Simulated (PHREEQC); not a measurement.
PHREEQC input (ion-association model, phreeqc.dat):

```
SOLUTION 1
  temp 25
  units mol/kgw
  pH 7 charge
  S(6) 0.004
  N(5) 0.282
  Al 0.094
  C(4) 0.013
END
```

Output (species under 1e-08 mol/kgw left out):

```
Initial solution 1.

-----------------------------Solution composition------------------------------

	Elements           Molality       Moles

	Al                9.400e-02   9.400e-02
	C(4)              1.300e-02   1.300e-02
	N(5)              2.820e-01   2.820e-01
	S(6)              4.000e-03   4.000e-03

----------------------------Description of solution----------------------------

                                       pH  =   2.217      Charge balance
                                       pe  =   4.000
    Specific Conductance (µS/cm,  25°C)  = 21945
                        Density (g/cm³)  =   1.01259
                               Volume (L)  =   1.00829
                        Activity of water  =   0.993
                 Ionic strength (mol/kgw)  =   5.550e-01
                       Mass of water (kg)  =   1.000e+00
                 Total alkalinity (eq/kg)  =  -8.000e-03
                       Total CO2 (mol/kg)  =   1.300e-02
                       Temperature (°C)  =  25.00
                  Electrical balance (eq)  =   2.785e-15
 Percent error, 100*(Cat-|An|)/(Cat+|An|)  =   0.00
                               Iterations  =  13
                                  Total H  = 1.110206e+02
                                  Total O  = 5.639428e+01

----------------------------Distribution of species----------------------------

                                               Log       Log       Log    mole V
   Species          Molality    Activity  Molality  Activity     Gamma  cm³/mol

   H+              7.980e-03   6.072e-03    -2.098    -2.217    -0.119      0.00
   H2O             5.551e+01   9.932e-01     1.744    -0.003     0.000     18.07
Al            9.400e-02
   Al+3            9.050e-02   7.741e-03    -1.043    -2.111    -1.068    -40.34
   AlSO4+          3.432e-03   2.263e-03    -2.464    -2.645    -0.181     (0)
   AlOH+2          5.679e-05   1.258e-05    -4.246    -4.900    -0.655    -26.66
   Al(SO4)2-       1.003e-05   6.617e-06    -4.999    -5.179    -0.181     (0)
   AlHSO4+2        4.142e-06   1.219e-06    -5.383    -5.914    -0.531     (0)
   Al(OH)2+        2.350e-08   1.612e-08    -7.629    -7.793    -0.164     (0)
C(4)          1.300e-02
   CO2             1.299e-02   1.476e-02    -1.886    -1.831     0.056     34.43
   (CO2)2          3.520e-06   4.000e-06    -5.453    -5.398     0.056     68.87
   HCO3-           1.566e-06   1.074e-06    -5.805    -5.969    -0.164     26.63
N(5)          2.820e-01
   NO3-            2.820e-01   1.703e-01    -0.550    -0.769    -0.219     30.21
S(6)          4.000e-03
   AlSO4+          3.432e-03   2.263e-03    -2.464    -2.645    -0.181     (0)
   SO4-2           4.695e-04   9.245e-05    -3.328    -4.034    -0.706     17.21
   HSO4-           7.411e-05   5.458e-05    -4.130    -4.263    -0.133     40.90
   Al(SO4)2-       1.003e-05   6.617e-06    -4.999    -5.179    -0.181     (0)
   AlHSO4+2        4.142e-06   1.219e-06    -5.383    -5.914    -0.531     (0)

------------------------------Saturation indices-------------------------------

  Phase               SI** log IAP   log K(298 K,   1 atm)

  Al(OH)3(a)       -6.27      4.53   10.80  Al(OH)3
  CO2(g)           -0.36     -1.83   -1.47  CO2
  Gibbsite         -3.58      4.53    8.11  Al(OH)3
  H2(g)           -12.48    -15.58   -3.10  H2
  H2O(g)           -1.51     -0.00    1.50  H2O
  O2(g)           -58.33    -61.22   -2.89  O2

**For a gas, SI = log10(fugacity). Fugacity = pressure * phi / 1 atm.
  For ideal gases, phi = 1.
```

Precipitation was switched off in this run. Species that the database lacks are ignored. Rows of some solids may be left out of the saturation table. The pe isn't typed and stays at its default of 4, so the indices of metals, sulfur and redox gases mean little.
